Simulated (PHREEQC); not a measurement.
PHREEQC input (ion-association model, phreeqc.dat):

```
SOLUTION 1
  temp 5
  units mol/kgw
  pH 7 charge
  P 0.011
  S(6) 0.062
  Si 1e-06
END
```

Output (species under 1e-12 mol/kgw left out):

```
Initial solution 1.

-----------------------------Solution composition------------------------------

	Elements           Molality       Moles

	P                 1.100e-02   1.100e-02
	S(6)              6.200e-02   6.200e-02
	Si                1.000e-06   1.000e-06

----------------------------Description of solution----------------------------

                                       pH  =   1.162      Charge balance
                                       pe  =   4.000
    Specific Conductance (µS/cm,   5°C)  = 16596
                        Density (g/cm³)  =   1.00477
                               Volume (L)  =   1.00237
                        Activity of water  =   0.997
                 Ionic strength (mol/kgw)  =   1.026e-01
                       Mass of water (kg)  =   1.000e+00
                 Total alkalinity (eq/kg)  =  -1.350e-01
                       Temperature (°C)  =   5.00
                  Electrical balance (eq)  =  -1.474e-12
 Percent error, 100*(Cat-|An|)/(Cat+|An|)  =  -0.00
                               Iterations  =  10
                                  Total H  = 1.111694e+02
                                  Total O  = 5.579822e+01

----------------------------Distribution of species----------------------------

                                               Log       Log       Log    mole V
   Species          Molality    Activity  Molality  Activity     Gamma  cm³/mol

   H+              8.309e-02   6.884e-02    -1.080    -1.162    -0.082      0.00
   H2O             5.551e+01   9.973e-01     1.744    -0.001     0.000     18.02
P             1.100e-02
   H3PO4           9.444e-03   9.670e-03    -2.025    -2.015     0.010     45.90
   H2PO4-          1.556e-03   1.232e-03    -2.808    -2.909    -0.101     33.92
   HPO4-2          2.570e-09   9.853e-10    -8.590    -9.006    -0.416      7.91
S(6)          6.200e-02
   HSO4-           4.247e-02   3.337e-02    -1.372    -1.477    -0.105     38.43
   SO4-2           1.953e-02   7.418e-03    -1.709    -2.130    -0.420     11.19
Si            1.000e-06
   H4SiO4          1.000e-06   1.024e-06    -6.000    -5.990     0.010     54.40

------------------------------Saturation indices-------------------------------

  Phase               SI** log IAP   log K(278 K,   1 atm)

  Chalcedony       -2.19     -5.99   -3.80  SiO2
  H2(g)           -10.35    -13.38   -3.03  H2
  H2O(g)           -2.06     -0.00    2.06  H2O
  O2(g)           -69.82    -72.54   -2.71  O2
  Quartz           -1.69     -5.99   -4.30  SiO2
  SiO2(a)          -3.10     -5.99   -2.89  SiO2

**For a gas, SI = log10(fugacity). Fugacity = pressure * phi / 1 atm.
  For ideal gases, phi = 1.
```

Precipitation was switched off in this run. Complexes and solids missing from the database can't appear. Constants without temperature data keep their 25 °C values here. Rows of some solids may be left out of the saturation table. The pe isn't typed and stays at its default of 4, so the indices of metals, sulfur and redox gases mean little. Solids whose constants lack an enthalpy keep their 25 °C log K in the table.
